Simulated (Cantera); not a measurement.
Cantera run:

```python
import numpy as np
import cantera as ct

gas_names = """
    NF3 N2O F O NO
""".split()
cond_names = """
    CuO(s) CuF2(s) CuF2(L) Cu(cr) Cu(L)
""".split()


# ... load() reads the species with a 1 bar reference pressure and builds the phases ...
species = {s.name: s for s in load("nasa_gas.yaml", gas_names) + load("nasa_condensed.yaml", cond_names)}
# Each term lists the table entries of one substance; the one whose range holds T is used.
reactions = {
    'CuO + 2 NF3(g) = N2O(g) + CuF2 + 4 F(g)':
        [(-1, ['CuO(s)']), (-2, ['NF3']), (1, ['N2O']), (1, ['CuF2(s)', 'CuF2(L)']), (4, ['F'])],
    '2 O(g) + 3 Cu + 2 NF3(g) = 3 CuF2 + 2 NO(g)':
        [(-2, ['O']), (-3, ['Cu(cr)', 'Cu(L)']), (-2, ['NF3']), (3, ['CuF2(s)', 'CuF2(L)']), (2, ['NO'])],
}


def pick(names, T):
    return next(species[n] for n in names if species[n].thermo.min_temp <= T <= species[n].thermo.max_temp)


results = []
for label, terms in reactions.items():
    print(label)
    print("     T/K   dH/kJ  dS/(J/K)   dG/kJ   log10 K")
    for T in [300, 1050, 1075, 1100, 1125, 1150, 1175]:
        used = [(nu, pick(names, T)) for nu, names in terms]
        dH = sum(nu * s.thermo.h(T) for nu, s in used) / 1e6
        dS = sum(nu * s.thermo.s(T) for nu, s in used) / 1e3
        dG = dH - T * dS / 1e3
        logK = -dG * 1e6 / (ct.gas_constant * T * np.log(10))
        results.append((label, T, dH, dS, dG, logK, [s.name for _, s in used]))
        print(f"{T:8g} {dH:8.1f} {dS:8.1f} {dG:8.1f} {logK:8.2f}")
```

It prints:

```
CuO + 2 NF3(g) = N2O(g) + CuF2 + 4 F(g)
     T/K   dH/kJ  dS/(J/K)   dG/kJ   log10 K
     300    279.8    368.5    169.2   -29.47
    1050    296.9    400.9   -124.0     6.17
    1075    297.3    401.2   -134.0     6.51
    1100    297.6    401.6   -144.1     6.84
    1125    353.4    451.8   -154.9     7.19
    1150    353.9    452.3   -166.2     7.55
    1175    354.5    452.7   -177.5     7.89
2 O(g) + 3 Cu + 2 NF3(g) = 3 CuF2 + 2 NO(g)
     T/K   dH/kJ  dS/(J/K)   dG/kJ   log10 K
     300  -1669.1   -289.2  -1582.3   275.50
    1050  -1636.9   -238.3  -1386.7    68.98
    1075  -1635.6   -237.1  -1380.7    67.09
    1100  -1634.3   -235.9  -1374.8    65.28
    1125  -1467.0    -85.0  -1371.3    63.67
    1150  -1465.1    -83.4  -1369.2    62.19
    1175  -1463.2    -81.7  -1367.2    60.78
```

Standard-state values (1 bar) from the NASA 1993 polynomials, evaluated with Cantera. Condensed species are held in their standard states even where they would react or evaporate.
